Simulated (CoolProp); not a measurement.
The fluid at 293.15 K and 0.8 MPa is throttled through a valve to 0.158 MPa with no heat exchange. The same conditions are run with several fluids, on thermodynamics alone (safety and materials aside).

Values from CoolProp's reference Helmholtz-energy equation of state of each fluid (nitrous oxide: Lemmon 2006; ethane: Bücker 2006; R410A: Lemmon 2003; CHF3 (R23): Penoncello 2003; CH2F2 (R32): Tillner-Roth 1997). Blends and air are pseudo-pure fits.

```json
[
 {"fluid": "nitrous oxide", "temperature change (K)": "-7.6", "final density (kg/m³)": "2.96"},
 {"fluid": "ethane", "temperature change (K)": "-7.8", "final density (kg/m³)": "2.03"},
 {"fluid": "R410A", "temperature change (K)": "-15.2", "final density (kg/m³)": "5.10"},
 {"fluid": "CHF3 (R23)", "temperature change (K)": "-9.1", "final density (kg/m³)": "4.75"},
 {"fluid": "CH2F2 (R32)", "temperature change (K)": "-19.0", "final density (kg/m³)": "3.71"}
]
```
